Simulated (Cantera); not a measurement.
**Reactions in the system Fe-O-S**

Standard-state values (1 bar) from the NASA 1993 polynomials, evaluated with Cantera. Values are per mole of reaction as written; species without (g) are pure solids or liquids, kept so even where they would boil at 1 bar.

Fe2O3 + 5 S = 2 FeS2 + SO3(g)

```csv
T (K),ΔH° (kJ),ΔS° (J/K),ΔG° (kJ),log10 K,condensed phases
300,86.4,114.6,52.0,-9.05,"Fe2O3(s), S(s), FeS2(s)"
423,68.2,66.5,40.1,-4.95,"Fe2O3(s), S(l), FeS2(s)"
523,55.7,40.0,34.8,-3.47,"Fe2O3(s), S(l), FeS2(s)"
623,44.6,20.5,31.8,-2.67,"Fe2O3(s), S(l), FeS2(s)"
723,35.9,7.5,30.4,-2.20,"Fe2O3(s), S(l), FeS2(s)"
823,27.4,-3.4,30.2,-1.92,"Fe2O3(s), S(l), FeS2(s)"
```

5 S + Fe2(SO4)3 = 2 FeS2 + 4 SO3(g)

```
T (K)  ΔH° (kJ)  ΔS° (J/K)  ΔG° (kJ)  log10 K             condensed phases
-----  --------  ---------  --------  -------  ---------------------------
300       656.8      664.7     457.4   -79.64  S(s), Fe2(SO4)3(s), FeS2(s)
423       637.2      612.7     378.0   -46.68  S(l), Fe2(SO4)3(s), FeS2(s)
523       623.0      582.6     318.3   -31.79  S(l), Fe2(SO4)3(s), FeS2(s)
623       609.9      559.5     261.3   -21.91  S(l), Fe2(SO4)3(s), FeS2(s)
723       599.3      543.8     206.1   -14.89  S(l), Fe2(SO4)3(s), FeS2(s)
823       589.4      530.9     152.4    -9.67  S(l), Fe2(SO4)3(s), FeS2(s)
```
